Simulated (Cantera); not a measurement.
Metals in furnace atmospheres: Fe + CO₂ + N₂ + H₂O

Input: 1 mol Fe, a varied amount of CO₂, 230 mol N₂, 10 mol H₂O, equilibrated at 0.890 bar.

Equilibrium computed with Cantera from the NASA thermochemical tables; the gas is ideal and each condensed phase is pure. Candidate condensed phases: C, C₆H₆, C₇H₈, C₈H₁₈, Fe, Fe(CO)₅, FeO, Fe(OH)₂, Fe(OH)₃, Fe₂O₃, Fe₃O₄, H₂O; 140 gas species. Mutual solubility and eutectic melting of coexisting phases are not modelled. The tables' stoichiometric FeO is somewhat more stable than real wüstite, so its field is too wide. FeO: taken at fixed stoichiometry. Equilibrium is a limit: real reactors are often held back by kinetics, nucleation or transport.

Task: Map the stable condensed phases over T = 527, 602, 677, 752, 827, 902, 977, 1052, 1127, 1202, 1277, 1352 °C and n(CO₂) in mol = 0.41, 0.61, 0.9, 1.3, 2, 2.9, 4.3, 6.3, 9.3, 14, 20.

Result: 
```
T in °C \ n(CO₂) in mol
         0.41 0.61  0.9  1.3    2  2.9  4.3  6.3  9.3   14   20
   1352     A    A    A    A    A    A    A    A    A    A    B
   1277     A    A    A    A    A    A    A    A    A    A    B
   1202     A    A    A    A    A    A    A    A    A    A    B
   1127     A    A    A    A    A    A    A    A    A    A    B
   1052     A    A    A    A    A    A    A    A    A    A    B
    977     A    A    A    A    A    A    A    A    A    B    C
    902     A    A    A    A    A    A    A    A    A    B    C
    827     A    A    A    A    A    A    A    A    B    B    C
    752     A    A    A    A    A    A    A    B    B    C    C
    677     A    A    A    B    B    B    B    B    C    C    C
    602     C    C    C    C    C    C    C    C    C    C    C
    527     C    C    C    C    C    C    C    C    C    C    C
```
A: FeO; B: FeO + Fe₃O₄; C: Fe₃O₄.
